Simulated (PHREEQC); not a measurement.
PHREEQC input (ion-association model, phreeqc.dat):

```
SOLUTION 1
  temp 80
  units mol/kgw
  pH 7 charge
  P 0.00065
  K 0.00065
  Na 0.084
END
```

Output:

```
Initial solution 1.

-----------------------------Solution composition------------------------------

	Elements           Molality       Moles

	K                 6.500e-04   6.500e-04
	Na                8.400e-02   8.400e-02
	P                 6.500e-04   6.500e-04

----------------------------Description of solution----------------------------

                                       pH  =  11.385      Charge balance
                                       pe  =   4.000
    Specific Conductance (µS/cm,  80°C)  = 43097
                        Density (g/cm³)  =   0.97541
                               Volume (L)  =   1.02873
                        Activity of water  =   0.997
                 Ionic strength (mol/kgw)  =   8.595e-02
                       Mass of water (kg)  =   1.000e+00
                 Total alkalinity (eq/kg)  =   8.400e-02
                       Temperature (°C)  =  80.00
                  Electrical balance (eq)  =  -4.211e-10
 Percent error, 100*(Cat-|An|)/(Cat+|An|)  =  -0.00
                               Iterations  =   9
                                  Total H  = 1.110957e+02
                                  Total O  = 5.559182e+01

----------------------------Distribution of species----------------------------

                                               Log       Log       Log    mole V
   Species          Molality    Activity  Molality  Activity     Gamma  cm³/mol

   OH-             8.301e-02   6.235e-02    -1.081    -1.205    -0.124     -4.15
   H+              5.055e-12   4.123e-12   -11.296   -11.385    -0.088      0.00
   H2O             5.551e+01   9.971e-01     1.744    -0.001     0.000     18.54
H(0)          1.486e-34
   H2              7.430e-35   7.579e-35   -34.129   -34.120     0.009     28.57
K             6.500e-04
   K+              6.499e-04   4.896e-04    -3.187    -3.310    -0.123     10.24
   KHPO4-          1.269e-07   9.871e-08    -6.897    -7.006    -0.109     35.88
Na            8.400e-02
   Na+             8.398e-02   6.487e-02    -1.076    -1.188    -0.112      0.43
   NaHPO4-         1.681e-05   1.308e-05    -4.774    -4.883    -0.109     42.96
   NaOH            3.965e-13   4.044e-13   -12.402   -12.393     0.009     (0)
O(0)          1.368e-09
   O2              6.842e-10   6.979e-10    -9.165    -9.156     0.009     33.17
P             6.500e-04
   PO4-3           3.431e-04   2.860e-05    -3.465    -4.544    -1.079    -27.38
   HPO4-2          2.900e-04   1.034e-04    -3.538    -3.985    -0.448      4.39
   NaHPO4-         1.681e-05   1.308e-05    -4.774    -4.883    -0.109     42.96
   KHPO4-          1.269e-07   9.871e-08    -6.897    -7.006    -0.109     35.88
   H2PO4-          6.804e-09   5.293e-09    -8.167    -8.276    -0.109     31.92
   H3PO4           5.480e-18   5.589e-18   -17.261   -17.253     0.009     49.08

------------------------------Saturation indices-------------------------------

  Phase               SI** log IAP   log K(353 K,   1 atm)

  H2(g)           -30.99    -34.12   -3.13  H2
  H2O(g)           -0.34     -0.00    0.33  H2O
  O2(g)            -6.05     -9.16   -3.11  O2

**For a gas, SI = log10(fugacity). Fugacity = pressure * phi / 1 atm.
  For ideal gases, phi = 1.
```

This is a speciation only: nothing precipitates in the calculation. Species that the database lacks are ignored. Away from 25 °C the constants follow the database's enthalpies or fits; those with neither stay at their 25 °C values. Rows of some solids may be left out of the saturation table. The pe isn't typed and stays at its default of 4, so the indices of metals, sulfur and redox gases mean little. Solids whose constants lack an enthalpy keep their 25 °C log K in the table.
